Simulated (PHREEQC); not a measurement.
**Polishing slurry liquid**

Make-up at 25 °C: 0.00099 mol/kgw H2SO4, 2.1e-07 mol/kgw H4SiO4 and 0.024 mol/kgw CuSO4. Closed to the air; pH follows from the charge balance.

The numbers come from PHREEQC with the ion-association model, wateq4f.dat.

Task: Give the saturation index SI = log(IAP/K) of Tenorite (CuO), SiO2(a) (SiO2), Chalcedony (SiO2), Cu(OH)2 (Cu(OH)2), before anything precipitates. Which could form?

Result: Tenorite -3.79; SiO2(a) -3.96; Chalcedony -3.12; Cu(OH)2 -4.81. All of them are undersaturated. (pH 3.00.)

A positive SI says that a solid can form, not how fast.
